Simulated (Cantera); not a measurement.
Cantera with NASA thermochemical tables; ideal gases at 1 bar, condensed phases pure. Values are per mole of reaction as written; species without (g) are pure solids or liquids, kept so even where they would boil at 1 bar.

2 KOH(g) + 3 C2H2(g) + 6 H2O(g) → 5 CH3OH(g) + K2CO3, with ΔH° = -923.5 kJ and ΔS° = -854.5 J/K at 300 K.

Q: How far is the shortcut ΔG° ≈ ΔH°(300 K) − T·ΔS°(300 K) from the full temperature-dependent value at 873, 923, 973, 1023, 1073, 1123 K?

A: 
| T (K) | shortcut (kJ) | full (kJ) | difference (kJ) | difference in log10 K |
|---|---|---|---|---|
| 873 | -177.5 | -157.9 | -19.5 | 1.17 |
| 923 | -134.7 | -113.6 | -21.2 | 1.20 |
| 973 | -92.0 | -69.4 | -22.6 | 1.21 |
| 1023 | -49.3 | -25.4 | -23.9 | 1.22 |
| 1073 | -6.6 | 18.4 | -25.0 | 1.22 |
| 1123 | 36.2 | 62.1 | -25.9 | 1.20 |
The shortcut ignores the heat-capacity change of the reaction.
